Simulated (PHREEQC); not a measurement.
Part of a PHREEQC output (ion-association model, phreeqc.dat) (species under 1e-09 mol/kgw left out):

```
Initial solution 1.

-----------------------------Solution composition------------------------------

	Elements           Molality       Moles

	C(4)              1.600e-01   1.600e-01
	F                 3.800e-03   3.800e-03
	K                 1.600e-01   1.600e-01
	Na                3.800e-03   3.800e-03

----------------------------Description of solution----------------------------

                                       pH  =   8.087      Charge balance
                                       pe  =   4.000
    Specific Conductance (µS/cm,  25°C)  = 15471
                        Density (g/cm³)  =   1.00761
                               Volume (L)  =   1.00847
                        Activity of water  =   0.994
                 Ionic strength (mol/kgw)  =   1.656e-01
                       Mass of water (kg)  =   1.000e+00
                 Total alkalinity (eq/kg)  =   1.600e-01
                       Total CO2 (mol/kg)  =   1.600e-01
                       Temperature (°C)  =  25.00
                  Electrical balance (eq)  =  -1.382e-13
 Percent error, 100*(Cat-|An|)/(Cat+|An|)  =  -0.00
                               Iterations  =   6
                                  Total H  = 1.111682e+02
                                  Total O  = 5.598412e+01

----------------------------Distribution of species----------------------------

                                               Log       Log       Log    mole V
   Species          Molality    Activity  Molality  Activity     Gamma  cm³/mol

   OH-             1.704e-06   1.231e-06    -5.768    -5.910    -0.141     -3.57
   H+              1.016e-08   8.179e-09    -7.993    -8.087    -0.094      0.00
   H2O             5.551e+01   9.944e-01     1.744    -0.002     0.000     18.07
C(4)          1.600e-01
   HCO3-           1.556e-01   1.179e-01    -0.808    -0.928    -0.121     25.42
   CO2             2.099e-03   2.180e-03    -2.678    -2.661     0.017     34.43
   CO3-2           2.052e-03   6.761e-04    -2.688    -3.170    -0.482     -3.78
   NaHCO3          1.729e-04   1.797e-04    -3.762    -3.746     0.017      1.80
   NaCO3-          4.519e-05   3.411e-05    -4.345    -4.467    -0.122      0.10
   (CO2)2          8.399e-08   8.726e-08    -7.076    -7.059     0.017     68.87
F             3.800e-03
   F-              3.796e-03   2.741e-03    -2.421    -2.562    -0.141     -0.96
   NaF             4.114e-06   4.274e-06    -5.386    -5.369     0.017      7.26
   HF              3.236e-08   3.362e-08    -7.490    -7.473     0.017     12.50
K             1.600e-01
   K+              1.600e-01   1.162e-01    -0.796    -0.935    -0.139      9.31
Na            3.800e-03
   Na+             3.578e-03   2.709e-03    -2.446    -2.567    -0.121     -0.98
   NaHCO3          1.729e-04   1.797e-04    -3.762    -3.746     0.017      1.80
   NaCO3-          4.519e-05   3.411e-05    -4.345    -4.467    -0.122      0.10
   NaF             4.114e-06   4.274e-06    -5.386    -5.369     0.017      7.26

------------------------------Saturation indices-------------------------------

  Phase               SI** log IAP   log K(298 K,   1 atm)

  CO2(g)           -1.19     -2.66   -1.47  CO2
  H2(g)           -24.22    -27.32   -3.10  H2
  H2O(g)           -1.51     -0.00    1.50  H2O
  O2(g)           -34.84    -37.74   -2.89  O2

**For a gas, SI = log10(fugacity). Fugacity = pressure * phi / 1 atm.
  For ideal gases, phi = 1.
```

**Question.** What share of the Na does its main species hold, and what mean charge does dissolved Na carry?

**Answer.** Na+ holds 94 % of the Na; over all its species the charge per Na is 0.93.

Precipitation was switched off in this run. Species that the database lacks are ignored. Rows of some solids may be left out of the saturation table. The pe isn't typed and stays at its default of 4, so the indices of metals, sulfur and redox gases mean little.
